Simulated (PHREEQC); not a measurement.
PHREEQC input (ion-association model, phreeqc.dat):

```
SOLUTION 1
  temp 25
  units mmol/kgw
  pH 7 charge
  B 50
  S(6) 3
  Na 6
END
```

Output (species under 1e-12 mol/kgw left out):

```
Initial solution 1.

-----------------------------Solution composition------------------------------

	Elements           Molality       Moles

	B                 5.000e-02   5.000e-02
	Na                6.000e-03   6.000e-03
	S(6)              3.000e-03   3.000e-03

----------------------------Description of solution----------------------------

                                       pH  =   5.307      Charge balance
                                       pe  =   4.000
    Specific Conductance (µS/cm,  25°C)  = 693
                        Density (g/cm³)  =   0.99856
                               Volume (L)  =   1.00496
                        Activity of water  =   0.999
                 Ionic strength (mol/kgw)  =   8.885e-03
                       Mass of water (kg)  =   1.000e+00
                 Total alkalinity (eq/kg)  =  -9.483e-13
                       Temperature (°C)  =  25.00
                  Electrical balance (eq)  =  -7.927e-12
 Percent error, 100*(Cat-|An|)/(Cat+|An|)  =  -0.00
                               Iterations  =   6
                                  Total H  = 1.111624e+02
                                  Total O  = 5.566822e+01

----------------------------Distribution of species----------------------------

                                               Log       Log       Log    mole V
   Species          Molality    Activity  Molality  Activity     Gamma  cm³/mol

   H+              5.383e-06   4.937e-06    -5.269    -5.307    -0.038      0.00
   OH-             2.263e-09   2.048e-09    -8.645    -8.689    -0.043     -4.04
   H2O             5.551e+01   9.990e-01     1.744    -0.000     0.000     18.07
B             5.000e-02
   H3BO3           4.999e-02   5.010e-02    -1.301    -1.300     0.001     39.23
   H2BO3-          6.441e-06   5.839e-06    -5.191    -5.234    -0.043     (0)
Na            6.000e-03
   Na+             5.941e-03   5.393e-03    -2.226    -2.268    -0.042     -1.39
   NaSO4-          5.949e-05   5.411e-05    -4.226    -4.267    -0.041     14.27
S(6)          3.000e-03
   SO4-2           2.939e-03   2.002e-03    -2.532    -2.699    -0.167     14.75
   NaSO4-          5.949e-05   5.411e-05    -4.226    -4.267    -0.041     14.27
   HSO4-           1.060e-06   9.607e-07    -5.975    -6.017    -0.043     40.34

------------------------------Saturation indices-------------------------------

  Phase               SI** log IAP   log K(298 K,   1 atm)

  H2(g)           -18.66    -21.76   -3.10  H2
  H2O(g)           -1.50     -0.00    1.50  H2O
  O2(g)           -45.96    -48.85   -2.89  O2

**For a gas, SI = log10(fugacity). Fugacity = pressure * phi / 1 atm.
  For ideal gases, phi = 1.
```

Precipitation was switched off in this run. Complexes and solids missing from the database can't appear. Rows of some solids may be left out of the saturation table. The pe isn't typed and stays at its default of 4, so the indices of metals, sulfur and redox gases mean little.
